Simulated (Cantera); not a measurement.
Cantera with NASA thermochemical tables; ideal gases at 1 bar, condensed phases pure. Values are per mole of reaction as written; species without (g) are pure solids or liquids, kept so even where they would boil at 1 bar.

2 NH₃(g) + 3 HgO = 2 N(g) + 3 Hg(g) + 3 H₂O(g), with ΔH° = 768.3 kJ and ΔS° = 801.6 J/K at 300 K.

**Question.** How far is the shortcut ΔG° ≈ ΔH°(300 K) − T·ΔS°(300 K) from the full temperature-dependent value at 375, 425, 475, 525, 575, 625, 675, 725, 775, 825 K?

**Answer.** 
| T (K) | shortcut (kJ) | full (kJ) | difference (kJ) | difference in log10 K |
|---|---|---|---|---|
| 375 | 467.6 | 467.7 | 0.0 | 0.00 |
| 425 | 427.6 | 427.7 | -0.1 | 0.02 |
| 475 | 387.5 | 387.8 | -0.3 | 0.04 |
| 525 | 347.4 | 348.1 | -0.7 | 0.07 |
| 575 | 307.3 | 308.5 | -1.2 | 0.11 |
| 625 | 267.2 | 269.1 | -1.9 | 0.16 |
| 675 | 227.2 | 229.9 | -2.7 | 0.21 |
| 725 | 187.1 | 190.8 | -3.7 | 0.27 |
| 775 | 147.0 | 151.9 | -4.9 | 0.33 |
| 825 | 106.9 | 113.2 | -6.2 | 0.39 |
The shortcut ignores the heat-capacity change of the reaction.
